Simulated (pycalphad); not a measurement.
CALPHAD calculation (pycalphad, COST 507 light-alloy database (1999)), 1 atm. These are 1990s assessments: newer ones move some temperatures and phases. Phase fractions are per mole of atoms. Diffusion is slow at the low end, where real alloys seldom reach equilibrium.

Problem. Give the equilibrium state of Al-23.43N (wt.%) at 1675 K.

Solution. 
```
T = 1675.00 K, P = 101325 Pa, N = 1 mol of atoms
G = -179192 J/mol, H = -80758 J/mol, S = 58.77 J/(mol K)  (SER reference)
chemical potentials (J/mol): Al -98385, N -316310
phase             fraction      x(Al)       x(N)
ALN                 0.7411     0.5000     0.5000
LIQUID              0.2589     0.9991   0.000877
```

Problem. Give the equilibrium state of Al-23.43N (wt.%) at 500 K.

Solution. 
```
T = 500.00 K, P = 101325 Pa, N = 1 mol of atoms
G = -126386 J/mol, H = -113826 J/mol, S = 25.12 J/(mol K)  (SER reference)
chemical potentials (J/mol): Al -15579, N -314412
phase             fraction      x(Al)       x(N)
ALN                 0.7416     0.5000     0.5000
FCC_A1              0.2584     1.0000      1e-14
```

Database names, with the compositions (at.%) that they take in these runs: ALN: Al 50 N 50. FCC_A1 is fcc.
